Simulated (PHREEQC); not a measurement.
Part of a PHREEQC output (ion-association model, phreeqc.dat) (species under 1e-09 mol/kgw left out):

```
Initial solution 1.

-----------------------------Solution composition------------------------------

	Elements           Molality       Moles

	Cu(2)             1.300e-04   1.300e-04
	S(6)              8.001e-01   8.001e-01

----------------------------Description of solution----------------------------

                                       pH  =   0.194      Charge balance
                                       pe  =   4.000
    Specific Conductance (µS/cm,  25°C)  = 220543
                        Density (g/cm³)  =   1.04253
                               Volume (L)  =   1.03449
                        Activity of water  =   0.972
                 Ionic strength (mol/kgw)  =   9.162e-01
                       Mass of water (kg)  =   1.000e+00
                 Total alkalinity (eq/kg)  =  -1.600e+00
                       Temperature (°C)  =  25.00
                  Electrical balance (eq)  =  -3.567e-10
 Percent error, 100*(Cat-|An|)/(Cat+|An|)  =  -0.00
                               Iterations  =  10
                                  Total H  = 1.126124e+02
                                  Total O  = 5.870674e+01

----------------------------Distribution of species----------------------------

                                               Log       Log       Log    mole V
   Species          Molality    Activity  Molality  Activity     Gamma  cm³/mol

   H+              8.579e-01   6.397e-01    -0.067    -0.194    -0.127      0.00
   H2O             5.551e+01   9.718e-01     1.744    -0.012     0.000     18.07
Cu(2)         1.300e-04
   Cu+2            9.825e-05   2.069e-05    -4.008    -4.684    -0.676    -25.16
   CuSO4           3.175e-05   3.920e-05    -4.498    -4.407     0.092     13.09
S(6)          8.001e-01
   HSO4-           7.421e-01   5.771e-01    -0.130    -0.239    -0.109     41.07
   SO4-2           5.799e-02   9.279e-03    -1.237    -2.033    -0.796     18.01
   CuSO4           3.175e-05   3.920e-05    -4.498    -4.407     0.092     13.09

------------------------------Saturation indices-------------------------------

  Phase               SI** log IAP   log K(298 K,   1 atm)

  H2(g)            -8.44    -11.54   -3.10  H2
  H2O(g)           -1.52     -0.01    1.50  H2O
  O2(g)           -66.44    -69.33   -2.89  O2

**For a gas, SI = log10(fugacity). Fugacity = pressure * phi / 1 atm.
  For ideal gases, phi = 1.
```

### Question
What share of the Cu does its main species hold, and what mean charge does dissolved Cu carry?

### Answer
Cu+2 holds 76 % of the Cu; over all its species the charge per Cu is 1.51.

Precipitation was switched off in this run. Ionic strength above about 0.7 mol/kgw puts this run outside the model's range. Rows of some solids may be left out of the saturation table. The pe isn't typed and stays at its default of 4, so the indices of metals, sulfur and redox gases mean little.
